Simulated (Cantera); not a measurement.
Cantera with NASA thermochemical tables; ideal gases at 1 bar, condensed phases pure. Values are per mole of reaction as written; species without (g) are pure solids or liquids, kept so even where they would boil at 1 bar.

3 Li2O + N2(g) ⇌ 2 Li3N + 3 O(g)

```tsv
T (K)	ΔH° (kJ)	ΔS° (J/K)	ΔG° (kJ)	log10 K
300	…	…	…	…
448	…	…	…	…
548	2219.4	315.2	2046.8	-195.09
648	…	…	…	…
748	2224.9	323.6	1982.9	-138.47
848	2228.8	328.5	1950.3	-120.13
948	2233.5	333.6	1917.2	-105.64
```

### Question
Some entries are withheld; supply them.

### Answer

- 300, ΔH° (kJ): 2214.6
- 300, ΔS° (J/K): 303.2
- 300, ΔG° (kJ): 2123.6
- 300, log10 K: -369.75
- 448, ΔH° (kJ): 2217.5
- 448, ΔS° (J/K): 311.3
- 448, ΔG° (kJ): 2078.1
- 448, log10 K: -242.29
- 648, ΔH° (kJ): 2221.9
- 648, ΔS° (J/K): 319.2
- 648, ΔG° (kJ): 2015.0
- 648, log10 K: -162.43
